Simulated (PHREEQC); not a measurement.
0.13 g of hydrous ferric oxide (600 m²/g; 0.2 weak and 0.005 strong sites per Fe, Dzombak-Morel constants, diffuse double layer) in 1 kg of water with 0.01 mol/kgw of an inert sodium salt and 9.5e-07 mol/kgw NaAsO2, at 25 °C; the pH is set by adding NaOH or the inert anion's acid. The system is closed to oxygen. No CO2 enters from the air. Precipitation was switched off in this run.

Base run: PHREEQC, ion-association model, wateq4f.dat. Each further column changes one thing. The table gives As sorbed (%).

```
pH    base  background salt from 0.01 to 0.001 mol/kgw  oxide from 0.13 to 0.65 g/kgw
----  ----  ------------------------------------------  -----------------------------
3     90.2                                        95.8                           97.8
3.75  96.1                                        97.7                           99.2
4.88  97.9                                        98.2                           99.6
5.62  98.2                                        98.3                           99.6
6.38  98.3                                        98.3                           99.6
7.12  98.3                                        98.3                           99.7
8.25  98.1                                        98.1                           99.6
9     97.0                                        97.1                           99.4
```

The oxide is taken as insoluble; below pH 4 it would dissolve.
